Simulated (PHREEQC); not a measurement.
Solution (20 °C): 0.25 mol ZnSO4, 0.022 mol NaCl and 0.011 mol MnSO4 per kg of water. Closed to the air; pH follows from the charge balance.

All values are PHREEQC results (ion-association model, wateq4f.dat), not measurements.

**Question.** Give the saturation index SI = log(IAP/K) of Zn(OH)2-a (Zn(OH)2), Zn(OH)2-e (Zn(OH)2), before anything precipitates. Which could form?

**Answer.** Zn(OH)2-a -3.08; Zn(OH)2-e -2.13. All of them are undersaturated. (pH 5.46.)

A positive SI says that a solid can form, not how fast.
